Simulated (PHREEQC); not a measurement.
PHREEQC input (ion-association model, wateq4f.dat):

```
SOLUTION_SPECIES
  PO4-3 + 3H+ = H3PO4  # constants of phreeqc.dat
    -log_k 21.721
    -delta_h -10.1 kJ
SOLUTION 1
  temp 3.8
  units mol/kgw
  pH 7 charge
  F 0.0089
  Cs 0.0085
  P 3.1e-05
  B 0.0001
  Pb 5e-05
  Si 0.00011
END
```

Output:

```
Initial solution 1.

-----------------------------Solution composition------------------------------

	Elements           Molality       Moles

	B                 1.000e-04   1.000e-04
	Cs                8.500e-03   8.500e-03
	F                 8.900e-03   8.900e-03
	P                 3.100e-05   3.100e-05
	Pb                5.000e-05   5.000e-05
	Si                1.100e-04   1.100e-04

----------------------------Description of solution----------------------------

                                       pH  =   4.722      Charge balance
                                       pe  =   4.000
                        Activity of water  =   1.000
                 Ionic strength (mol/kgw)  =   8.696e-03
                       Mass of water (kg)  =   1.000e+00
                 Total alkalinity (eq/kg)  =  -3.310e-04
                       Temperature (°C)  =   3.80
                  Electrical balance (eq)  =  -2.964e-15
 Percent error, 100*(Cat-|An|)/(Cat+|An|)  =  -0.00
                               Iterations  =  12
                                  Total H  = 1.110133e+02
                                  Total O  = 5.550693e+01

----------------------------Distribution of species----------------------------

                                               Log       Log       Log    mole V
   Species          Molality    Activity  Molality  Activity     Gamma  cm³/mol

   H+              2.064e-05   1.899e-05    -4.685    -4.722    -0.036      0.00
   OH-             9.582e-11   8.707e-11   -10.019   -10.060    -0.042     (0)
   H2O             5.551e+01   9.997e-01     1.744    -0.000     0.000     18.02
B             1.000e-04
   H3BO3           9.406e-05   9.425e-05    -4.027    -4.026     0.001     (0)
   BF2(OH)2-       4.079e-06   3.697e-06    -5.389    -5.432    -0.043     (0)
   BF3OH-          9.964e-07   9.029e-07    -6.002    -6.044    -0.043     (0)
   BF4-            6.137e-07   5.561e-07    -6.212    -6.255    -0.043     (0)
   BF(OH)3-        2.518e-07   2.282e-07    -6.599    -6.642    -0.043     (0)
   H2BO3-          2.078e-09   1.883e-09    -8.682    -8.725    -0.043     (0)
Cs            8.500e-03
   Cs+             8.500e-03   7.738e-03    -2.071    -2.111    -0.041     (0)
F             8.900e-03
   F-              8.501e-03   7.724e-03    -2.071    -2.112    -0.042     (0)
   HF              1.526e-04   1.529e-04    -3.816    -3.816     0.001     (0)
   SiF6-2          3.643e-05   2.521e-05    -4.439    -4.598    -0.160     (0)
   PbF+            4.625e-06   4.211e-06    -5.335    -5.376    -0.041     (0)
   BF2(OH)2-       4.079e-06   3.697e-06    -5.389    -5.432    -0.043     (0)
   HF2-            3.986e-06   3.622e-06    -5.399    -5.441    -0.042     (0)
   BF3OH-          9.964e-07   9.029e-07    -6.002    -6.044    -0.043     (0)
   PbF2            6.627e-07   6.641e-07    -6.179    -6.178     0.001     (0)
   BF4-            6.137e-07   5.561e-07    -6.212    -6.255    -0.043     (0)
   BF(OH)3-        2.518e-07   2.282e-07    -6.599    -6.642    -0.043     (0)
   H2F2            1.258e-07   1.261e-07    -6.900    -6.899     0.001     (0)
   PbF3-           4.082e-08   3.716e-08    -7.389    -7.430    -0.041     (0)
   PbF4-2          2.000e-10   1.374e-10    -9.699    -9.862    -0.163     (0)
H(0)          6.395e-21
   H2              3.198e-21   3.204e-21   -20.495   -20.494     0.001     (0)
O(0)          0.000e+00
   O2              0.000e+00   0.000e+00   -58.758   -58.757     0.001     (0)
P             3.100e-05
   H2PO4-          3.082e-05   2.814e-05    -4.511    -4.551    -0.040     (0)
   HPO4-2          1.170e-07   8.096e-08    -6.932    -7.092    -0.160     (0)
   H3PO4           5.981e-08   5.993e-08    -7.223    -7.222     0.001     (0)
   PO4-3           2.788e-15   1.218e-15   -14.555   -14.914    -0.360     (0)
Pb            5.000e-05
   Pb+2            4.464e-05   3.065e-05    -4.350    -4.514    -0.163     (0)
   PbF+            4.625e-06   4.211e-06    -5.335    -5.376    -0.041     (0)
   PbF2            6.627e-07   6.641e-07    -6.179    -6.178     0.001     (0)
   PbF3-           4.082e-08   3.716e-08    -7.389    -7.430    -0.041     (0)
   PbOH+           3.457e-08   3.147e-08    -7.461    -7.502    -0.041     (0)
   PbF4-2          2.000e-10   1.374e-10    -9.699    -9.862    -0.163     (0)
   Pb2OH+3         5.030e-11   2.160e-11   -10.298   -10.666    -0.367     (0)
   Pb(OH)2         6.432e-13   6.445e-13   -12.192   -12.191     0.001     (0)
   Pb(OH)3-        4.280e-19   3.896e-19   -18.369   -18.409    -0.041     (0)
   Pb3(OH)4+2      1.384e-20   9.508e-21   -19.859   -20.022    -0.163     (0)
   Pb(OH)4-2       6.842e-26   4.699e-26   -25.165   -25.328    -0.163     (0)
Si            1.100e-04
   H4SiO4          7.357e-05   7.372e-05    -4.133    -4.132     0.001     (0)
   SiF6-2          3.643e-05   2.521e-05    -4.439    -4.598    -0.160     (0)
   H3SiO4-         2.685e-10   2.443e-10    -9.571    -9.612    -0.041     (0)
   H2SiO4-2        2.626e-19   1.824e-19   -18.581   -18.739    -0.158     (0)

------------------------------Saturation indices-------------------------------

  Phase               SI** log IAP   log K(276 K,   1 atm)

  Chalcedony       -0.32     -4.13   -3.82  SiO2
  Cristobalite     -0.24     -4.13   -3.90  SiO2
  H2(g)           -17.44    -20.49   -3.05  H2
  H2O(g)           -2.10     -0.00    2.10  H2O
  Hxypyromorphite   0.20    -62.59  -62.79  Pb5(PO4)3OH
  Litharge         -8.71      4.93   13.64  PbO
  Massicot         -8.92      4.93   13.85  PbO
  Minium          -47.22     32.23   79.46  Pb3O4
  O2(g)           -56.06    -58.76   -2.70  O2
  Pb(BO2)2        -11.06     -3.12    7.94  Pb(BO2)2
  Pb(OH)2          -4.01      4.93    8.93  Pb(OH)2
  Pb2O(OH)2       -16.34      9.86   26.20  PbO:Pb(OH)2
  Pb2O3           -33.74     27.30   61.04  Pb2O3
  Pb2SiO4         -15.49      5.73   21.22  Pb2SiO4
  PbF2             -1.34     -8.74   -7.40  PbF2
  PbHPO4            0.25    -11.61  -11.86  PbHPO4
  PbMetal         -16.76    -12.51    4.25  Pb
  PbO:0.3H2O       -8.05      4.93   12.98  PbO:0.33H2O
  PbSiO3           -7.04      0.80    7.84  PbSiO3
  Plattnerite     -30.90     22.37   53.27  PbO2
  Quartz            0.18     -4.13   -4.32  SiO2
  Silicagel        -0.87     -4.13   -3.27  SiO2
  SiO2(a)          -1.23     -4.13   -2.90  SiO2

**For a gas, SI = log10(fugacity). Fugacity = pressure * phi / 1 atm.
  For ideal gases, phi = 1.
```

Precipitation was switched off in this run. Saturation is exceeded, for instance for Quartz (slow to form); the values hold only as long as no solid forms. H3PO4, which wateq4f.dat lacks, is added to it with the constant of phreeqc.dat. Away from 25 °C the constants follow the database's enthalpies or fits; those with neither stay at their 25 °C values. SiF6-2 is the database's only silicon fluoride. Real BF4- forms and hydrolyses slowly; the run takes it at equilibrium. The database has no phosphate complexes of Pb. Rows of some solids may be left out of the saturation table. The pe isn't typed and stays at its default of 4, so the indices of metals, sulfur and redox gases mean little. Solids whose constants lack an enthalpy keep their 25 °C log K in the table.
